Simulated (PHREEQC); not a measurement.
Predominance of Ca at 25 °C: total Ca 3e-08 mol/kgw, Cl 0.017, in an inert sodium salt; pH is set by adding NaOH or an inert acid, and the ionic strength runs from 0.052 to 0.47 mol/kgw over the map. No CO2 enters from the air. The second axis is log10 of total P in mol/kgw; Ca is present as Ca, under 0.21 atm of O2. The run lets Portlandite, Hydroxyapatite precipitate or redissolve, and no other solid.  Each point names the form that holds most of the Ca.

All values are PHREEQC results (ion-association model, wateq4f.dat), not measurements.

```
log total P | pH from 2 to 12 in steps of 0.62
  -1.2 | a a a a a a a a c c c b b b b b b
 -1.53 | a a a a a a a a a c c b b b b b b
 -1.87 | a a a a a a a a a a a b b b b b b
  -2.2 | a a a a a a a a a a a b b b b b b
 -2.53 | a a a a a a a a a a a a b b b b b
 -2.87 | a a a a a a a a a a a a b b b b b
  -3.2 | a a a a a a a a a a a a a b b b b
 -3.53 | a a a a a a a a a a a a a b b b b
 -3.87 | a a a a a a a a a a a a a a b b b
  -4.2 | a a a a a a a a a a a a a a b b b
 -4.53 | a a a a a a a a a a a a a a a b b
 -4.87 | a a a a a a a a a a a a a a a a b
  -5.2 | a a a a a a a a a a a a a a a a a
```

Key: a = Ca+2, b = CaPO4-, c = CaHPO4 (aq).

Phases and species missing from the database can't appear, and slow reactions may keep a real system off this map. H3PO4, which wateq4f.dat lacks, is added to it with the constant of phreeqc.dat.
